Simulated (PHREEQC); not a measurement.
PHREEQC input (ion-association model, phreeqc.dat):

```
SOLUTION 1
  temp 18
  units mmol/kgw
  pH 7 charge
  Cl 4
  S(6) 0.21
  Zn 0.21
  K 2.2
END
```

Output:

```
Initial solution 1.

-----------------------------Solution composition------------------------------

	Elements           Molality       Moles

	Cl                4.000e-03   4.000e-03
	K                 2.200e-03   2.200e-03
	S(6)              2.100e-04   2.100e-04
	Zn                2.100e-04   2.100e-04

----------------------------Description of solution----------------------------

                                       pH  =   2.779      Charge balance
                                       pe  =   4.000
    Specific Conductance (µS/cm,  18°C)  = 915
                        Density (g/cm³)  =   0.99877
                               Volume (L)  =   1.00150
                        Activity of water  =   1.000
                 Ionic strength (mol/kgw)  =   4.774e-03
                       Mass of water (kg)  =   1.000e+00
                 Total alkalinity (eq/kg)  =  -1.800e-03
                       Temperature (°C)  =  18.00
                  Electrical balance (eq)  =   3.964e-12
 Percent error, 100*(Cat-|An|)/(Cat+|An|)  =   0.00
                               Iterations  =   6
                                  Total H  = 1.110142e+02
                                  Total O  = 5.550706e+01

----------------------------Distribution of species----------------------------

                                               Log       Log       Log    mole V
   Species          Molality    Activity  Molality  Activity     Gamma  cm³/mol

   H+              1.779e-03   1.665e-03    -2.750    -2.779    -0.029      0.00
   OH-             3.766e-12   3.496e-12   -11.424   -11.456    -0.032     -4.40
   H2O             5.551e+01   9.999e-01     1.744    -0.000     0.000     18.04
Cl            4.000e-03
   Cl-             3.999e-03   3.714e-03    -2.398    -2.430    -0.032     17.86
   ZnCl+           1.200e-06   1.115e-06    -5.921    -5.953    -0.032    -21.52
   ZnCl2           4.209e-09   4.213e-09    -8.376    -8.375     0.000    117.20
   ZnCl3-          1.810e-11   1.682e-11   -10.742   -10.774    -0.032     16.22
   ZnOHCl          1.129e-11   1.130e-11   -10.947   -10.947     0.000     (0)
   ZnCl4-2         3.945e-14   2.957e-14   -13.404   -13.529    -0.125    144.24
H(0)          4.209e-17
   H2              2.105e-17   2.107e-17   -16.677   -16.676     0.000     28.61
K             2.200e-03
   K+              2.198e-03   2.041e-03    -2.658    -2.690    -0.032      8.79
   KSO4-           1.863e-06   1.734e-06    -5.730    -5.761    -0.031     33.93
O(0)          0.000e+00
   O2              0.000e+00   0.000e+00   -61.341   -61.341     0.000     29.80
S(6)          2.100e-04
   SO4-2           1.829e-04   1.370e-04    -3.738    -3.863    -0.125     13.59
   HSO4-           2.058e-05   1.912e-05    -4.687    -4.718    -0.032     39.77
   ZnSO4           4.647e-06   4.652e-06    -5.333    -5.332     0.000     22.96
   KSO4-           1.863e-06   1.734e-06    -5.730    -5.761    -0.031     33.93
   Zn(SO4)2-2      7.343e-09   5.476e-09    -8.134    -8.262    -0.127    -19.50
Zn            2.100e-04
   Zn+2            2.041e-04   1.530e-04    -3.690    -3.815    -0.125    -24.75
   ZnSO4           4.647e-06   4.652e-06    -5.333    -5.332     0.000     22.96
   ZnCl+           1.200e-06   1.115e-06    -5.921    -5.953    -0.032    -21.52
   Zn(SO4)2-2      7.343e-09   5.476e-09    -8.134    -8.262    -0.127    -19.50
   ZnCl2           4.209e-09   4.213e-09    -8.376    -8.375     0.000    117.20
   ZnOH+           6.296e-11   5.851e-11   -10.201   -10.233    -0.032     (0)
   ZnCl3-          1.810e-11   1.682e-11   -10.742   -10.774    -0.032     16.22
   ZnOHCl          1.129e-11   1.130e-11   -10.947   -10.947     0.000     (0)
   ZnCl4-2         3.945e-14   2.957e-14   -13.404   -13.529    -0.125    144.24
   Zn(OH)2         6.942e-16   6.950e-16   -15.159   -15.158     0.000     (0)
   Zn(OH)3-        1.420e-24   1.320e-24   -23.848   -23.879    -0.032     (0)
   Zn(OH)4-2       1.685e-34   1.256e-34   -33.773   -33.901    -0.127     (0)

------------------------------Saturation indices-------------------------------

  Phase               SI** log IAP   log K(291 K,   1 atm)

  H2(g)           -13.59    -16.68   -3.08  H2
  H2O(g)           -1.69     -0.00    1.69  H2O
  O2(g)           -58.50    -61.34   -2.84  O2
  Sylvite          -5.98     -5.12    0.86  KCl
  Zn(OH)2(e)       -9.76      1.74   11.50  Zn(OH)2

**For a gas, SI = log10(fugacity). Fugacity = pressure * phi / 1 atm.
  For ideal gases, phi = 1.
```

Precipitation was switched off in this run. Rows of some solids may be left out of the saturation table. The pe isn't typed and stays at its default of 4, so the indices of metals, sulfur and redox gases mean little. Solids whose constants lack an enthalpy keep their 25 °C log K in the table.
